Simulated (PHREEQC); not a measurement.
PHREEQC input (ion-association model, phreeqc.dat):

```
SOLUTION 1
  temp 75
  units mol/kgw
  pH 7 charge
  P 0.2
  N(-3) 0.4
  S(-2) 0.071
  Na 0.142
END
```

Output:

```
Initial solution 1.

-----------------------------Solution composition------------------------------

	Elements           Molality       Moles

	N(-3)             4.000e-01   4.000e-01
	Na                1.420e-01   1.420e-01
	P                 2.000e-01   2.000e-01
	S(-2)             7.100e-02   7.100e-02

----------------------------Description of solution----------------------------

                                       pH  =   7.702      Charge balance
                                       pe  =   4.000
    Specific Conductance (µS/cm,  75°C)  = 73902
                        Density (g/cm³)  =   0.99398
                               Volume (L)  =   1.03821
                        Activity of water  =   0.986
                 Ionic strength (mol/kgw)  =   6.286e-01
                       Mass of water (kg)  =   1.000e+00
                 Total alkalinity (eq/kg)  =   3.420e-01
                       Temperature (°C)  =  75.00
                  Electrical balance (eq)  =   3.471e-13
 Percent error, 100*(Cat-|An|)/(Cat+|An|)  =   0.00
                               Iterations  =   7
                                  Total H  = 1.128125e+02
                                  Total O  = 5.630623e+01

----------------------------Distribution of species----------------------------

                                               Log       Log       Log    mole V
   Species          Molality    Activity  Molality  Activity     Gamma  cm³/mol

   OH-             1.737e-05   1.020e-05    -4.760    -4.991    -0.231     -2.58
   H+              2.686e-08   1.985e-08    -7.571    -7.702    -0.131      0.00
   H2O             5.551e+01   9.863e-01     1.744    -0.006     0.000     18.48
H(0)          3.150e-27
   H2              1.575e-27   1.820e-27   -26.803   -26.740     0.063     28.58
N(-3)         4.000e-01
   NH4+            3.149e-01   1.698e-01    -0.502    -0.770    -0.268     18.65
   NH3             8.509e-02   9.834e-02    -1.070    -1.007     0.063     24.50
Na            1.420e-01
   Na+             1.336e-01   9.189e-02    -0.874    -1.037    -0.163      0.79
   NaHPO4-         8.409e-03   5.516e-03    -2.075    -2.258    -0.183    108.66
   NaOH            8.110e-17   9.373e-17   -16.091   -16.028     0.063     (0)
O(0)          1.395e-25
   O2              6.976e-26   8.063e-26   -25.156   -25.094     0.063     32.99
P             2.000e-01
   HPO4-2          1.796e-01   3.078e-02    -0.746    -1.512    -0.766      7.92
   H2PO4-          1.180e-02   7.741e-03    -1.928    -2.111    -0.183     33.94
   NaHPO4-         8.409e-03   5.516e-03    -2.075    -2.258    -0.183    108.66
   PO4-3           1.454e-04   1.645e-06    -3.837    -5.784    -1.946    -20.61
   H3PO4           3.261e-08   3.768e-08    -7.487    -7.424     0.063     48.99
S(-2)         7.100e-02
   HS-             6.849e-02   4.022e-02    -1.164    -1.396    -0.231     21.99
   H2S             2.480e-03   2.866e-03    -2.606    -2.543     0.063     37.28
   S-2             2.683e-05   4.597e-06    -4.571    -5.337    -0.766     (0)

------------------------------Saturation indices-------------------------------

  Phase               SI** log IAP   log K(348 K,   1 atm)

  H2(g)           -23.61    -26.74   -3.13  H2
  H2O(g)           -0.43     -0.01    0.42  H2O
  H2S(g)           -1.17     -9.10   -7.93  H2S
  NH3(g)           -1.94     -1.01    0.93  NH3
  O2(g)           -22.00    -25.09   -3.10  O2
  Sulfur           16.98     20.86    3.88  S

**For a gas, SI = log10(fugacity). Fugacity = pressure * phi / 1 atm.
  For ideal gases, phi = 1.
```

This is a speciation only: nothing precipitates in the calculation. Complexes and solids missing from the database can't appear. At this temperature some constants are extrapolated from 25 °C, and those without enthalpy data are left unchanged. Rows of some solids may be left out of the saturation table. The pe isn't typed and stays at its default of 4, so the indices of metals, sulfur and redox gases mean little. Solids whose constants lack an enthalpy keep their 25 °C log K in the table.
